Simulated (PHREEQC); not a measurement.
Part of a PHREEQC output (ion-association model, phreeqc.dat) (species under 1e-09 mol/kgw left out):

```
Initial solution 1.

-----------------------------Solution composition------------------------------

	Elements           Molality       Moles

	C(4)              8.400e-05   8.400e-05
	K                 8.400e-05   8.400e-05
	Na                2.400e-05   2.400e-05
	S(6)              1.200e-05   1.200e-05

----------------------------Description of solution----------------------------

                                       pH  =   8.054      Charge balance
                                       pe  =   4.000
    Specific Conductance (µS/cm,  25°C)  = 13
                        Density (g/cm³)  =   0.99705
                               Volume (L)  =   1.00297
                        Activity of water  =   1.000
                 Ionic strength (mol/kgw)  =   1.204e-04
                       Mass of water (kg)  =   1.000e+00
                 Total alkalinity (eq/kg)  =   8.400e-05
                       Total CO2 (mol/kg)  =   8.400e-05
                       Temperature (°C)  =  25.00
                  Electrical balance (eq)  =  -3.737e-15
 Percent error, 100*(Cat-|An|)/(Cat+|An|)  =  -0.00
                               Iterations  =   5
                                  Total H  = 1.110125e+02
                                  Total O  = 5.550652e+01

----------------------------Distribution of species----------------------------

                                               Log       Log       Log    mole V
   Species          Molality    Activity  Molality  Activity     Gamma  cm³/mol

   OH-             1.162e-06   1.147e-06    -5.935    -5.940    -0.006     -4.13
   H+              8.935e-09   8.824e-09    -8.049    -8.054    -0.005      0.00
   H2O             5.551e+01   1.000e+00     1.744    -0.000     0.000     18.07
C(4)          8.400e-05
   HCO3-           8.194e-05   8.091e-05    -4.086    -4.092    -0.005     24.66
   CO2             1.605e-06   1.605e-06    -5.794    -5.794     0.000     34.43
   CO3-2           4.523e-07   4.300e-07    -6.345    -6.367    -0.022     -5.35
   NaHCO3          1.078e-09   1.078e-09    -8.967    -8.967     0.000      1.80
K             8.400e-05
   K+              8.399e-05   8.293e-05    -4.076    -4.081    -0.006      8.99
   KSO4-           6.727e-09   6.643e-09    -8.172    -8.178    -0.005     34.09
Na            2.400e-05
   Na+             2.400e-05   2.370e-05    -4.620    -4.625    -0.006     -1.51
   NaSO4-          1.371e-09   1.354e-09    -8.863    -8.868    -0.005     13.57
   NaHCO3          1.078e-09   1.078e-09    -8.967    -8.967     0.000      1.80
S(6)          1.200e-05
   SO4-2           1.199e-05   1.140e-05    -4.921    -4.943    -0.022     14.43
   KSO4-           6.727e-09   6.643e-09    -8.172    -8.178    -0.005     34.09
   NaSO4-          1.371e-09   1.354e-09    -8.863    -8.868    -0.005     13.57

------------------------------Saturation indices-------------------------------

  Phase               SI** log IAP   log K(298 K,   1 atm)

  CO2(g)           -4.33     -5.79   -1.47  CO2
  H2(g)           -24.16    -27.26   -3.10  H2
  H2O(g)           -1.50     -0.00    1.50  H2O
  O2(g)           -34.97    -37.86   -2.89  O2

**For a gas, SI = log10(fugacity). Fugacity = pressure * phi / 1 atm.
  For ideal gases, phi = 1.
```

Question: What share of the C does its main species hold, and what mean charge does dissolved C carry?

Answer: HCO3- holds 98 % of the C; over all its species the charge per C is -0.99.

This is a speciation only: nothing precipitates in the calculation. Complexes and solids missing from the database can't appear. Rows of some solids may be left out of the saturation table. The pe isn't typed and stays at its default of 4, so the indices of metals, sulfur and redox gases mean little.
